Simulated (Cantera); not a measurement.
An isothermal, constant-pressure homogeneous reactor starts with 59.1 % CH4, 31.3 % CO2, 8.87 % H2, 0.651 % N2, at 1625 K and 330000 Pa.

Computed with Cantera and GRI-Mech 3.0 (53 species, 325 reactions). GRI-Mech 3.0 stops at C3 and has no aromatics, soot or wall deposition, so with more carbon than oxygen in the feed, carbon stays in small species such as C2H2 where larger ones or solid carbon would form.

Task: Predict: x(CH4) at 100 s; x(CO2) at 100 s; x(H2) at 100 s; x(H) at 100 s; x(C2H4) at 100 s.

Result: 
- x(CH4) at 100 s: 0.0631 (gas-phase equilibrium 0.0621)
- x(CO2) at 100 s: 2.09e-6 (gas-phase equilibrium 2.15e-6)
- x(H2) at 100 s: 0.535 (gas-phase equilibrium 0.536)
- x(H) at 100 s: 2.86e-5 (gas-phase equilibrium 2.86e-5)
- x(C2H4) at 100 s: 0.00629 (gas-phase equilibrium 0.00607)
